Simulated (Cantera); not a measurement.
A freely propagating, adiabatic, planar premixed flame of C2H6 : O2 : N2 = 1 : 3.72 : 14 (molar parts), unburnt at 650 K and 100000 Pa; mixture-averaged transport, grid criteria slope 0.08 and curve 0.16, no radiation.

Model: GRI-Mech 3.0 (53 species, 325 reactions), integrated in Cantera. Burning velocities carry a grid error of a few per cent, more on coarse grids.

### Question
Predict: laminar burning velocity; thermal thickness; peak x(CH2CO); peak x(H); peak x(HCN); peak x(CH3).

### Answer
| Quantity | Value |
|---|---|
| laminar burning velocity | 159 cm/s |
| thermal thickness | 0.285 mm |
| peak x(CH2CO) | 0.00102 |
| peak x(H) | 0.00969 |
| peak x(HCN) | 3.61e-6 |
| peak x(CH3) | 0.00364 |
